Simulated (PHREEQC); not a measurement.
Part of a PHREEQC output (ion-association model, wateq4f.dat) (species under 1e-09 mol/kgw left out):

```
Initial solution 1.

-----------------------------Solution composition------------------------------

	Elements           Molality       Moles

	Br                2.100e-03   2.100e-03
	Na                1.650e-02   1.650e-02
	Ni                1.200e-02   1.200e-02
	S(6)              1.920e-02   1.920e-02

----------------------------Description of solution----------------------------

                                       pH  =   6.259      Charge balance
                                       pe  =   4.000
                        Activity of water  =   0.999
                 Ionic strength (mol/kgw)  =   5.341e-02
                       Mass of water (kg)  =   1.000e+00
                 Total alkalinity (eq/kg)  =   2.311e-19
                       Temperature (°C)  =  25.00
                  Electrical balance (eq)  =   6.439e-15
 Percent error, 100*(Cat-|An|)/(Cat+|An|)  =   0.00
                               Iterations  =   5
                                  Total H  = 1.110124e+02
                                  Total O  = 5.558302e+01

----------------------------Distribution of species----------------------------

                                               Log       Log       Log    mole V
   Species          Molality    Activity  Molality  Activity     Gamma  cm³/mol

   H+              6.473e-07   5.509e-07    -6.189    -6.259    -0.070      0.00
   OH-             2.250e-08   1.816e-08    -7.648    -7.741    -0.093     (0)
   H2O             5.551e+01   9.992e-01     1.744    -0.000     0.000     18.07
Br            2.100e-03
   Br-             2.077e-03   1.698e-03    -2.682    -2.770    -0.088     (0)
   NiBr+           2.251e-05   1.840e-05    -4.648    -4.735    -0.088     (0)
Na            1.650e-02
   Na+             1.598e-02   1.310e-02    -1.796    -1.883    -0.086     (0)
   NaSO4-          5.183e-04   4.275e-04    -3.285    -3.369    -0.084     (0)
Ni            1.200e-02
   Ni+2            7.675e-03   3.426e-03    -2.115    -2.465    -0.350     (0)
   NiSO4           4.298e-03   4.351e-03    -2.367    -2.361     0.005     (0)
   NiBr+           2.251e-05   1.840e-05    -4.648    -4.735    -0.088     (0)
   Ni(SO4)2-2      3.409e-06   1.522e-06    -5.467    -5.818    -0.350     (0)
   NiOH+           1.050e-06   8.579e-07    -5.979    -6.067    -0.088     (0)
   Ni(OH)2         1.114e-09   1.127e-09    -8.953    -8.948     0.005     (0)
S(6)          1.920e-02
   SO4-2           1.438e-02   6.513e-03    -1.842    -2.186    -0.344     (0)
   NiSO4           4.298e-03   4.351e-03    -2.367    -2.361     0.005     (0)
   NaSO4-          5.183e-04   4.275e-04    -3.285    -3.369    -0.084     (0)
   Ni(SO4)2-2      3.409e-06   1.522e-06    -5.467    -5.818    -0.350     (0)
   HSO4-           4.270e-07   3.488e-07    -6.370    -6.457    -0.088     (0)

------------------------------Saturation indices-------------------------------

  Phase               SI** log IAP   log K(298 K,   1 atm)

  Bunsenite        -2.40     10.05   12.45  NiO
  H2(g)           -20.52    -23.67   -3.15  H2
  H2O(g)           -1.51     -0.00    1.51  H2O
  Mirabilite       -4.84     -5.96   -1.11  Na2SO4:10H2O
  Morenosite       -2.29     -4.65   -2.36  NiSO4:7H2O
  Ni(OH)2          -0.75     10.05   10.80  Ni(OH)2
  Ni4(OH)6SO4      -6.50     25.50   32.00  Ni4(OH)6SO4
  O2(g)           -42.15    -45.04   -2.89  O2
  Retgersite       -2.61     -4.65   -2.04  NiSO4:6H2O
  Thenardite       -5.77     -5.95   -0.18  Na2SO4

**For a gas, SI = log10(fugacity). Fugacity = pressure * phi / 1 atm.
  For ideal gases, phi = 1.
```

Q: What share of the S does its main species hold, and what mean charge does dissolved S carry?

A: SO4-2 holds 75 % of the S; over all its species the charge per S is -1.53.

This is a speciation only: nothing precipitates in the calculation. Rows of some solids may be left out of the saturation table. The pe isn't typed and stays at its default of 4, so the indices of metals, sulfur and redox gases mean little.
